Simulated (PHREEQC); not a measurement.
Metal-bearing waste water

Dissolve 0.032 mol Pb(NO3)2, 0.00013 mol CuCl2 and 0.0019 mol H2SO4 per kg of water at 25 °C. Closed to the air; pH follows from the charge balance.

Equilibrium calculation in PHREEQC: ion-association model, phreeqc.dat.

Give the saturation index SI = log(IAP/K) of Pb(OH)2 (Pb(OH)2), Anglesite (PbSO4), before anything precipitates. Which could form?

Pb(OH)2 -5.17; Anglesite +2.13. Supersaturated: Anglesite. (pH 2.51.)
